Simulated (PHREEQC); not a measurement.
Part of a PHREEQC output (ion-association model, wateq4f.dat) (species under 1e-09 mol/kgw left out):

```
Initial solution 1.

-----------------------------Solution composition------------------------------

	Elements           Molality       Moles

	B                 7.800e-05   7.800e-05
	F                 8.260e-01   8.260e-01
	N(-3)             3.120e-01   3.120e-01
	Si                1.010e-01   1.010e-01

----------------------------Description of solution----------------------------

                                       pH  =   3.170      Charge balance
                                       pe  =   4.000
                        Activity of water  =   0.990
                 Ionic strength (mol/kgw)  =   4.139e-01
                       Mass of water (kg)  =   1.000e+00
                 Total alkalinity (eq/kg)  =  -5.140e-01
                       Temperature (°C)  =  42.00
                  Electrical balance (eq)  =  -2.942e-15
 Percent error, 100*(Cat-|An|)/(Cat+|An|)  =  -0.00
                               Iterations  =  13
                                  Total H  = 1.123702e+02
                                  Total O  = 5.550622e+01

----------------------------Distribution of species----------------------------

                                               Log       Log       Log    mole V
   Species          Molality    Activity  Molality  Activity     Gamma  cm³/mol

   H+              8.831e-04   6.761e-04    -3.054    -3.170    -0.116      0.00
   H2O             5.551e+01   9.898e-01     1.744    -0.004     0.000     18.17
B             7.800e-05
   BF4-            7.745e-05   4.658e-05    -4.111    -4.332    -0.221     (0)
   BF3OH-          5.280e-07   3.176e-07    -6.277    -6.498    -0.221     (0)
   BF2(OH)2-       1.757e-08   1.057e-08    -7.755    -7.976    -0.221     (0)
F             8.260e-01
   SiF6-2          1.010e-01   2.233e-02    -0.996    -1.651    -0.655     (0)
   F-              8.414e-02   5.384e-02    -1.075    -1.269    -0.194     (0)
   HF              6.809e-02   7.490e-02    -1.167    -1.126     0.041     (0)
   HF2-            2.667e-02   1.707e-02    -1.574    -1.768    -0.194     (0)
   H2F2            7.061e-03   7.767e-03    -2.151    -2.110     0.041     (0)
   BF4-            7.745e-05   4.658e-05    -4.111    -4.332    -0.221     (0)
   BF3OH-          5.280e-07   3.176e-07    -6.277    -6.498    -0.221     (0)
   BF2(OH)2-       1.757e-08   1.057e-08    -7.755    -7.976    -0.221     (0)
N(-3)         3.120e-01
   NH4+            3.120e-01   2.257e-01    -0.506    -0.646    -0.141     (0)
   NH3             5.909e-07   5.909e-07    -6.228    -6.228     0.000     (0)
Si            1.010e-01
   SiF6-2          1.010e-01   2.233e-02    -0.996    -1.651    -0.655     (0)

------------------------------Saturation indices-------------------------------

  Phase               SI** log IAP   log K(315 K,   1 atm)

  Chalcedony       -7.54    -10.90   -3.36  SiO2
  Cristobalite     -7.53    -10.90   -3.37  SiO2
  H2(g)           -14.34    -17.56   -3.22  H2
  H2O(g)           -1.10     -0.00    1.09  H2O
  NH3(g)           -7.68     -6.23    1.45  NH3
  O2(g)           -49.08    -52.08   -2.99  O2
  Quartz           -7.16    -10.90   -3.74  SiO2
  Silicagel        -8.06    -10.90   -2.84  SiO2
  SiO2(a)          -8.32    -10.90   -2.58  SiO2

**For a gas, SI = log10(fugacity). Fugacity = pressure * phi / 1 atm.
  For ideal gases, phi = 1.
```

**Question.** What share of the F does its main species hold, and what mean charge does dissolved F carry?

**Answer.** SiF6-2 holds 73 % of the F; over all its species the charge per F is -0.38.

Precipitation was switched off in this run. Constants without temperature data keep their 25 °C values here. SiF6-2 is the database's only silicon fluoride. Real BF4- forms and hydrolyses slowly; the run takes it at equilibrium. Rows of some solids may be left out of the saturation table. The pe isn't typed and stays at its default of 4, so the indices of metals, sulfur and redox gases mean little. Solids whose constants lack an enthalpy keep their 25 °C log K in the table.
